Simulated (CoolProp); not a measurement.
A simple Rankine cycle with isopentane: condensing at 331.15 K, boiler at 2.54 MPa, turbine inlet 482 K, turbine efficiency 0.8, pump efficiency 0.6, no recuperator. Each further row changes one setting.

Values from CoolProp's reference Helmholtz-energy equation of state, Lemmon 2006. It is a short technical equation, of lower accuracy than the large ones.

| case | thermal efficiency (%) | net work (kJ/kg) | heat in (kJ/kg) | turbine exit temperature (K) | volume ratio over the turbine |
|---|---|---|---|---|---|
| as stated | 12.9 | 76.5 | 593 | 426.7 | ? |
| condensing temperature 323.15 K | 13.9 | 84.9 | 613 | 422.4 | 14.4 |
| boiler pressure 1.78 MPa | 11.3 | 69.6 | 615 | 439.0 | 7.36 |
| turbine efficiency 0.7 | 11.1 | ? | 593 | ? | 11.6 |

**Question.** What belongs in the gaps?

**Answer.** 
- as stated, volume ratio over the turbine: 11.5
- turbine efficiency 0.7, net work (kJ/kg): 66.1
- turbine efficiency 0.7, turbine exit temperature (K): 431.2
